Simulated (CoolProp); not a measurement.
n-dodecane at 497.32 K and 12.4 MPa is throttled through a valve to 2.57 MPa with no heat exchange. Each further row changes one setting.

The numbers come from the reference Helmholtz-energy equation of state, Lemmon 2004 in CoolProp. It is a short technical equation, of lower accuracy than the large ones.

```
case                       temperature change (K)  final density (kg/m³)
-------------------------  ----------------------  ---------------------
as stated                                    +1.9                    592
outlet pressure 0.771 MPa                    +2.1                    587
outlet pressure 3.34 MPa                     +1.7                    594
```
